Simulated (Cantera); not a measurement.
Input: 1 mol Al, 2.2 mol NH3, 5.4 mol CO, held at 1600000 Pa.

Equilibrium computed with Cantera from the NASA thermochemical tables; the gas is ideal and each condensed phase is pure. Candidate condensed phases: Al, AlN, Al2O3, C, C6H6, C7H8, C8H18, H2O; 148 gas species. Gases not in the tables: Al(OH)3. Rates play no part.

Question: At 1548 K, list the 5 most abundant gas species with their mole fractions, and the condensed phases.

Answer: CO 0.468, H2 0.388, N2 0.134, CH4 0.00494, H2O 0.00357. Condensed: Al2O3(s) + C(graphite).
